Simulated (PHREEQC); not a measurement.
A solution holds 0.034 mol/kgw NH4HF2, 0.0003 mol/kgw H2SiF6 and 4.6e-05 mol/kgw H3AsO4, at 72 °C. Closed to the air; pH follows from the charge balance.

Computed with PHREEQC (ion-association model, wateq4f.dat).

Each row changes one thing in this solution. Precipitation was switched off in this run.

```json
[
 {"case": "as made", "pH": "3.49", "ionic strength (mol/kgw)": "0.0347"},
 {"case": "H2SiF6 replaced by (CH3)4NF at the same molality", "pH": "3.51", "ionic strength (mol/kgw)": "0.0347"},
 {"case": "H3AsO4 left out", "pH": "3.49", "ionic strength (mol/kgw)": "0.0347"},
 {"case": "H2SiF6 from 0.0003 to 3e-05 mol/kgw", "pH": "3.50", "ionic strength (mol/kgw)": "0.0344"},
 {"case": "H2SiF6 from 0.0003 to 0.00045 mol/kgw", "pH": "3.48", "ionic strength (mol/kgw)": "0.0348"}
]
```

Complexes and solids missing from the database can't appear. Away from 25 °C the constants follow the database's enthalpies or fits; those with neither stay at their 25 °C values. SiF6-2 is the database's only silicon fluoride.
